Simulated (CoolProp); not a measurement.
1000 sccm (0 °C, 1 atm) of nitrogen bubbles through liquid isopentane at 283 K and leaves saturated at a total pressure of 0.15 MPa (ideal gas phase). Each further row changes one setting.

Computed with CoolProp (reference Helmholtz-energy equation of state, Lemmon 2006). It is a short technical equation, of lower accuracy than the large ones.

| case | vapour pressure (kPa) | mole fraction of vapour | delivery (mg/min) | delivery (sccm) | change of delivery for a bath 1 K warmer (%) |
|---|---|---|---|---|---|
| as stated | 52.0 | 0.347 | 1710 | 531 | 6.3 |
| bath temperature 288 K | 63.2 | 0.421 | 2340 | 728 | 6.9 |
| total pressure 0.3 MPa | 52.0 | 0.173 | 675 | 210 | 4.9 |
